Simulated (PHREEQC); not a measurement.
PHREEQC input (ion-association model, phreeqc.dat):

```
SOLUTION_MASTER_SPECIES
  Tma  Tma+  0  Tma  74.145  # tetramethylammonium, taken as a free cation
SOLUTION_SPECIES
  Tma+ = Tma+
    -log_k 0
    -gamma 4.0 0
SOLUTION 1
  temp 29
  units mol/kgw
  pH 7 charge
  F 0.02188
  Tma 0.00014
  Si 0.0035
  N(-3) 0.007
  C(4) 1 CO2(g) -2
END
```

Output (species under 1e-10 mol/kgw left out):

```
Initial solution 1.

-----------------------------Solution composition------------------------------

	Elements           Molality       Moles

	C(4)              3.059e-04   3.059e-04  Equilibrium with CO2(g)
	F                 2.188e-02   2.188e-02
	N(-3)             7.000e-03   7.000e-03
	Si                3.500e-03   3.500e-03
	Tma               1.400e-04   1.400e-04

----------------------------Description of solution----------------------------

                                       pH  =   3.160      Charge balance
                                       pe  =   4.000
    Specific Conductance (µS/cm,  29°C)  = 898
                        Density (g/cm³)  =   0.99633
                               Volume (L)  =   1.00439
                        Activity of water  =   1.000
                 Ionic strength (mol/kgw)  =   1.094e-02
                       Mass of water (kg)  =   1.000e+00
                 Total alkalinity (eq/kg)  =  -1.474e-02
                       Total CO2 (mol/kg)  =   3.059e-04
                       Temperature (°C)  =  29.00
                  Electrical balance (eq)  =   7.058e-15
 Percent error, 100*(Cat-|An|)/(Cat+|An|)  =   0.00
                               Iterations  =  20
                                  Total H  = 1.110448e+02
                                  Total O  = 5.550866e+01

----------------------------Distribution of species----------------------------

                                               Log       Log       Log    mole V
   Species          Molality    Activity  Molality  Activity     Gamma  cm³/mol

   H+              7.612e-04   6.926e-04    -3.119    -3.160    -0.041      0.00
   H2O             5.551e+01   9.997e-01     1.744    -0.000     0.000     18.09
C(4)          3.059e-04
   CO2             3.056e-04   3.064e-04    -3.515    -3.514     0.001     34.63
   HCO3-           2.283e-07   2.057e-07    -6.641    -6.687    -0.045     25.04
   (CO2)2          1.956e-09   1.961e-09    -8.709    -8.708     0.001     69.25
F             2.188e-02
   SiF6-2          3.041e-03   1.994e-03    -2.517    -2.700    -0.183     43.06
   F-              1.806e-03   1.617e-03    -2.743    -2.791    -0.048     -1.22
   HF              1.802e-03   1.806e-03    -2.744    -2.743     0.001     12.67
   HF2-            1.285e-05   1.154e-05    -4.891    -4.938    -0.047     22.29
N(-3)         7.000e-03
   NH4+            7.000e-03   6.246e-03    -2.155    -2.204    -0.049     18.13
   NH3             6.774e-09   6.791e-09    -8.169    -8.168     0.001     24.56
Si            3.500e-03
   SiF6-2          3.041e-03   1.994e-03    -2.517    -2.700    -0.183     43.06
   H4SiO4          4.588e-04   4.600e-04    -3.338    -3.337     0.001     51.76
   H3SiO4-         1.250e-10   1.122e-10    -9.903    -9.950    -0.047     28.12
Tma           1.400e-04
   Tma+            1.400e-04   1.256e-04    -3.854    -3.901    -0.047     (0)

------------------------------Saturation indices-------------------------------

  Phase               SI** log IAP   log K(302 K,   1 atm)

  Chalcedony        0.17     -3.34   -3.51  SiO2
  CO2(g)           -2.00     -3.51   -1.51  CO2	 Pressure   0.0 atm, phi 1.000
  H2(g)           -14.38    -17.49   -3.11  H2
  H2O(g)           -1.40     -0.00    1.40  H2O
  NH3(g)           -9.88     -8.17    1.71  NH3
  O2(g)           -53.21    -56.13   -2.92  O2
  Quartz            0.59     -3.34   -3.92  SiO2
  SiO2(a)          -0.66     -3.34   -2.68  SiO2

**For a gas, SI = log10(fugacity). Fugacity = pressure * phi / 1 atm.
  For ideal gases, phi = 1.
```

No solid was allowed to form. Examples of supersaturated solids here: Quartz (slow to form), Chalcedony (slow to form). Others may be too. (CH3)4N+ isn't in the database: it is added as a free cation with an ion size of 4 Å. SiF6-2 is the database's only silicon fluoride. Rows of some solids may be left out of the saturation table. The pe isn't typed and stays at its default of 4, so the indices of metals, sulfur and redox gases mean little. The printed conductance leaves out ions that have no diffusion coefficient in the database.
